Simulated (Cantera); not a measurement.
Feed: 1 mol Fe, 11 mol NH3, 3.2 mol CO, at 0.133 bar.

Method: chemical equilibrium by Gibbs-energy minimisation in Cantera with the NASA 1993 tables (ideal gas, pure condensed phases). Candidate condensed phases: C, C6H6, C7H8, C8H18, Fe, Fe(CO)5, FeO, Fe(OH)2, Fe(OH)3, Fe2O3, Fe3O4, H2O; 140 gas species. Condensed phases not in the tables: cementite and carbon dissolved in iron. Rates play no part.

x: gas mole fraction; n: condensed amount in mol.

| T (K) | x H2 | x N2 | x CO | x CH4 | x H2O | n C(graphite) | n Fe(α) | n Fe(γ) | n Fe(δ) | n Fe(l) |
|---|---|---|---|---|---|---|---|---|---|---|
| 975 | 0.644 | 0.222 | 0.119 | 0.00696 | 0.00615 | 0.0250 | 1.00 | 0 | 0 | 0 |
| 1050 | 0.651 | 0.219 | 0.124 | ? | ? | 0 | 1.00 | 0 | 0 | 0 |
| 1125 | 0.653 | 0.219 | 0.126 | 0.00116 | 0.000995 | 0 | 1.00 | 0 | 0 | 0 |
| 1200 | 0.654 | 0.218 | 0.127 | 0.000534 | 0.000483 | 0 | 0 | 1.00 | 0 | 0 |
| 1275 | 0.654 | 0.218 | 0.127 | 0.000261 | 0.000261 | 0 | 0 | 1.00 | 0 | 0 |
| 1350 | 0.655 | 0.218 | 0.127 | 0.000129 | 0.000162 | 0 | 0 | 1.000 | 0 | 0 |
| 1425 | 0.655 | 0.218 | 0.127 | 6.14e-5 | 0.000118 | 0 | 0 | 1.000 | 0 | 0 |
| 1500 | 0.655 | 0.218 | 0.127 | 2.82e-5 | 9.92e-5 | 0 | 0 | 1.000 | 0 | 0 |
| 1575 | 0.655 | 0.218 | 0.127 | 1.29e-5 | 9.13e-5 | 0 | 0 | 1.000 | 0 | 0 |
| 1650 | 0.655 | 0.218 | 0.127 | ? | 8.80e-5 | 0 | 0 | 0.999 | 0 | 0 |
| 1725 | 0.654 | 0.218 | 0.127 | 3.07e-6 | 8.66e-5 | 0 | 0 | 0 | 0.998 | 0 |
| 1800 | 0.654 | 0.218 | 0.127 | 1.61e-6 | 8.59e-5 | 0 | 0 | 0 | 0.994 | 0 |
| 1875 | 0.653 | 0.218 | 0.127 | 8.87e-7 | 8.56e-5 | 0 | 0 | 0 | 0 | 0.985 |

Task: Complete the blanks.

Result: 
- 1650, x CH4: 6.14e-6
- 1050, x CH4: 0.00278
- 1050, x H2O: 0.00227
